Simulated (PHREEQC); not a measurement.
PHREEQC input (ion-association model, phreeqc.dat):

```
SOLUTION 1
  temp 25
  units mol/kgw
  pH 7 charge
  Cl 0.21
  S(6) 0.0182
  Mn(2) 0.018
  Na 0.0004
END
```

Output (species under 1e-12 mol/kgw left out):

```
Initial solution 1.

-----------------------------Solution composition------------------------------

	Elements           Molality       Moles

	Cl                2.100e-01   2.100e-01
	Mn(2)             1.800e-02   1.800e-02
	Na                4.000e-04   4.000e-04
	S(6)              1.820e-02   1.820e-02

----------------------------Description of solution----------------------------

                                       pH  =   0.812      Charge balance
                                       pe  =   4.000
    Specific Conductance (µS/cm,  25°C)  = 66651
                        Density (g/cm³)  =   1.00317
                               Volume (L)  =   1.00721
                        Activity of water  =   0.993
                 Ionic strength (mol/kgw)  =   2.432e-01
                       Mass of water (kg)  =   1.000e+00
                 Total alkalinity (eq/kg)  =  -2.100e-01
                       Temperature (°C)  =  25.00
                  Electrical balance (eq)  =  -3.539e-16
 Percent error, 100*(Cat-|An|)/(Cat+|An|)  =  -0.00
                               Iterations  =   8
                                  Total H  = 1.112224e+02
                                  Total O  = 5.557902e+01

----------------------------Distribution of species----------------------------

                                               Log       Log       Log    mole V
   Species          Molality    Activity  Molality  Activity     Gamma  cm³/mol

   H+              1.950e-01   1.541e-01    -0.710    -0.812    -0.102      0.00
   H2O             5.551e+01   9.926e-01     1.744    -0.003     0.000     18.07
Cl            2.100e-01
   Cl-             2.062e-01   1.446e-01    -0.686    -0.840    -0.154     18.50
   MnCl+           3.468e-03   2.518e-03    -2.460    -2.599    -0.139     -2.86
   MnCl2           1.503e-04   1.589e-04    -3.823    -3.799     0.024     85.89
   MnCl3-          8.713e-06   6.328e-06    -5.060    -5.199    -0.139     44.40
Mn(2)         1.800e-02
   Mn+2            1.384e-02   4.276e-03    -1.859    -2.369    -0.510    -17.36
   MnCl+           3.468e-03   2.518e-03    -2.460    -2.599    -0.139     -2.86
   MnSO4           5.305e-04   5.611e-04    -3.275    -3.251     0.024     22.54
   MnCl2           1.503e-04   1.589e-04    -3.823    -3.799     0.024     85.89
   MnCl3-          8.713e-06   6.328e-06    -5.060    -5.199    -0.139     44.40
Na            4.000e-04
   Na+             3.985e-04   2.944e-04    -3.400    -3.531    -0.131     -0.88
   NaSO4-          1.483e-06   1.089e-06    -5.829    -5.963    -0.134     18.00
S(6)          1.820e-02
   HSO4-           1.495e-02   1.105e-02    -1.825    -1.956    -0.131     40.69
   SO4-2           2.713e-03   7.378e-04    -2.566    -3.132    -0.566     16.26
   MnSO4           5.305e-04   5.611e-04    -3.275    -3.251     0.024     22.54
   NaSO4-          1.483e-06   1.089e-06    -5.829    -5.963    -0.134     18.00

------------------------------Saturation indices-------------------------------

  Phase               SI** log IAP   log K(298 K,   1 atm)

  H2(g)            -9.67    -12.77   -3.10  H2
  H2O(g)           -1.51     -0.00    1.50  H2O
  Halite           -5.94     -4.37    1.57  NaCl
  Hausmannite     -53.65      7.38   61.03  Mn3O4
  Manganite       -21.28      4.06   25.34  MnOOH
  O2(g)           -63.95    -66.84   -2.89  O2
  Pyrochroite     -15.95     -0.75   15.20  Mn(OH)2
  Pyrolusite      -32.51      8.87   41.38  MnO2:H2O

**For a gas, SI = log10(fugacity). Fugacity = pressure * phi / 1 atm.
  For ideal gases, phi = 1.
```

Precipitation was switched off in this run. Rows of some solids may be left out of the saturation table. The pe isn't typed and stays at its default of 4, so the indices of metals, sulfur and redox gases mean little.
